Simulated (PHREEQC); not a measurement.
PHREEQC input (ion-association model, phreeqc.dat):

```
SOLUTION 1
  temp 35
  units mmol/kgw
  pH 7 charge
  N(5) 39
  S(6) 45.1
  Zn 45.1
  Cl 0.22
  K 0.22
END
```

Output (species under 1e-08 mol/kgw left out):

```
Initial solution 1.

-----------------------------Solution composition------------------------------

	Elements           Molality       Moles

	Cl                2.200e-04   2.200e-04
	K                 2.200e-04   2.200e-04
	N(5)              3.900e-02   3.900e-02
	S(6)              4.510e-02   4.510e-02
	Zn                4.510e-02   4.510e-02

----------------------------Description of solution----------------------------

                                       pH  =   1.713      Charge balance
                                       pe  =   4.000
    Specific Conductance (µS/cm,  35°C)  = 16668
                        Density (g/cm³)  =   1.00220
                               Volume (L)  =   1.00754
                        Activity of water  =   0.998
                 Ionic strength (mol/kgw)  =   1.338e-01
                       Mass of water (kg)  =   1.000e+00
                 Total alkalinity (eq/kg)  =  -3.900e-02
                       Temperature (°C)  =  35.00
                  Electrical balance (eq)  =   3.786e-16
 Percent error, 100*(Cat-|An|)/(Cat+|An|)  =   0.00
                               Iterations  =   9
                                  Total H  = 1.110514e+02
                                  Total O  = 5.580362e+01

----------------------------Distribution of species----------------------------

                                               Log       Log       Log    mole V
   Species          Molality    Activity  Molality  Activity     Gamma  cm³/mol

   H+              2.389e-02   1.938e-02    -1.622    -1.713    -0.091      0.00
   H2O             5.551e+01   9.977e-01     1.744    -0.001     0.000     18.12
Cl            2.200e-04
   Cl-             2.109e-04   1.564e-04    -3.676    -3.806    -0.130     18.59
   ZnCl+           9.079e-06   6.761e-06    -5.042    -5.170    -0.128     -5.64
K             2.200e-04
   K+              2.117e-04   1.564e-04    -3.674    -3.806    -0.131      9.57
   KSO4-           8.258e-06   6.337e-06    -5.083    -5.198    -0.115     34.63
N(5)          3.900e-02
   NO3-            3.900e-02   2.829e-02    -1.409    -1.548    -0.139     30.65
S(6)          4.510e-02
   HSO4-           1.511e-02   1.151e-02    -1.821    -1.939    -0.118     41.15
   SO4-2           1.467e-02   4.870e-03    -1.833    -2.312    -0.479     16.86
   ZnSO4           1.250e-02   1.289e-02    -1.903    -1.890     0.013     20.32
   Zn(SO4)2-2      1.407e-03   4.736e-04    -2.852    -3.325    -0.473     -3.72
   KSO4-           8.258e-06   6.337e-06    -5.083    -5.198    -0.115     34.63
Zn            4.510e-02
   Zn+2            3.119e-02   1.048e-02    -1.506    -1.980    -0.474    -25.16
   ZnSO4           1.250e-02   1.289e-02    -1.903    -1.890     0.013     20.32
   Zn(SO4)2-2      1.407e-03   4.736e-04    -2.852    -3.325    -0.473     -3.72
   ZnCl+           9.079e-06   6.761e-06    -5.042    -5.170    -0.128     -5.64

------------------------------Saturation indices-------------------------------

  Phase               SI** log IAP   log K(308 K,   1 atm)

  H2(g)           -11.50    -14.62   -3.12  H2
  H2O(g)           -1.26     -0.00    1.26  H2O
  O2(g)           -57.07    -60.02   -2.96  O2
  Sylvite          -8.56     -7.61    0.95  KCl
  Zn(OH)2(e)      -10.06      1.44   11.50  Zn(OH)2

**For a gas, SI = log10(fugacity). Fugacity = pressure * phi / 1 atm.
  For ideal gases, phi = 1.
```

This is a speciation only: nothing precipitates in the calculation. Species that the database lacks are ignored. Rows of some solids may be left out of the saturation table. The pe isn't typed and stays at its default of 4, so the indices of metals, sulfur and redox gases mean little. Solids whose constants lack an enthalpy keep their 25 °C log K in the table.
